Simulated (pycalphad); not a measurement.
**Effect of Al content in Mg-Si-Cu-Al**

Computed with pycalphad from the COST 507 light-alloy database (1999), at 1 atm. The database dates from 1999; later assessments differ in places, in temperatures and in the compounds included. Not assessed as a whole: an extrapolation from subsystems, which can miss ternary compounds. Amounts are mole fractions of atoms. Kinetics are ignored, which matters at the lower temperatures.

```
alloy                             liquidus (°C)  first solid  solidus (°C)                                      phases at 102 °C
--------------------------------  -------------  -----------  ------------  ----------------------------------------------------
Mg-4.91Si-11.56Cu-3.52Al (at.%)             ___        MG2SI           ___                                                   ___
Mg-4.91Si-11.56Cu-7.05Al (at.%)             689        MG2SI           516  hcp 0.57, LAVES_C15 0.19, MG2SI 0.15, LAVES_C36 0.09
Mg-4.91Si-11.56Cu-10.57Al (at.%)            696        MG2SI           511                  hcp 0.52, LAVES_C36 0.33, MG2SI 0.15
```

Question: What belongs in the gaps?

Answer: 
- Mg-4.91Si-11.56Cu-3.52Al (at.%), liquidus (°C): 681
- Mg-4.91Si-11.56Cu-3.52Al (at.%), solidus (°C): 474
- Mg-4.91Si-11.56Cu-3.52Al (at.%), phases at 102 °C: hcp 0.56, LAVES_C15 0.16, MG2SI 0.15, CUMG2 0.13

Database names, with the compositions (at.%) that they take in these runs: MG2SI: Mg 67 Si 33; LAVES_C15: Cu 37-47 Mg 33 Al 19-30; CUMG2: Mg 67 Cu 33; LAVES_C36: Cu 33-38 Mg 33 Al 29-33.
